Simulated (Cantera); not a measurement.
Source: NASA polynomial tables (part measured, part estimated), evaluated in Cantera. Values are per mole of reaction as written; species without (g) are pure solids or liquids, kept so even where they would boil at 1 bar.

8 HCl(g) + 2 N(g) = 3 Cl2(g) + 2 NH4Cl, with ΔH° = -836.0 kJ and ΔS° = -942.6 J/K at 300 K.

Problem. How far is the shortcut ΔG° ≈ ΔH°(300 K) − T·ΔS°(300 K) from the full temperature-dependent value at 498, 523, 548, 573, 598, 623, 648, 673, 698, 723 K?

Solution. 
```
T (K)  shortcut (kJ)  full (kJ)  difference (kJ)  difference in log10 K
-----  -------------  ---------  ---------------  ---------------------
498           -366.6     -368.4              1.8                  -0.19
523           -343.0     -345.6              2.6                  -0.26
548           -319.4     -322.8              3.4                  -0.32
573           -295.9     -300.0              4.2                  -0.38
598           -272.3     -277.3              5.0                  -0.44
623           -248.7     -254.6              5.8                  -0.49
648           -225.2     -231.9              6.8                  -0.54
673           -201.6     -209.3              7.7                  -0.60
698           -178.0     -186.7              8.7                  -0.65
723           -154.5     -164.2              9.7                  -0.70
```
The shortcut ignores the heat-capacity change of the reaction.
